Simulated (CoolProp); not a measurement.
A single-stage vapour-compression cycle with diethyl ether: evaporating at 288.15 K (dew point), condensing at 358.15 K (bubble point), superheat 10 K, subcooling 8 K, compressor efficiency 0.65, no pressure losses. Each further row changes one setting.

Computed with CoolProp (reference Helmholtz-energy equation of state, Thol 2014).

| case | cooling COP | pressure ratio | discharge temperature (K) | refrigerating effect (kJ/kg) | volumetric capacity (kJ/m³) |
|---|---|---|---|---|---|
| as stated | 2.05 | 9.52 | 372.9 | 241 | 355 |
| evaporating temperature 293.15 K | 2.31 | 7.77 | 371.7 | 249 | ? |
| condensing temperature 353.15 K | 2.29 | 8.38 | 368.4 | 254 | 374 |
| subcooling 13 K | ? | 9.52 | 372.9 | 254 | 374 |
| superheat 20 K | ? | 9.52 | 383.5 | ? | ? |
| compressor efficiency 0.55 | ? | 9.52 | 383.4 | 241 | 355 |

Problem. Some entries are withheld; supply them.

Solution. 
- evaporating temperature 293.15 K, volumetric capacity (kJ/m³): 443
- subcooling 13 K, cooling COP: 2.16
- superheat 20 K, cooling COP: 2.11
- superheat 20 K, refrigerating effect (kJ/kg): 258
- superheat 20 K, volumetric capacity (kJ/m³): 366
- compressor efficiency 0.55, cooling COP: 1.73
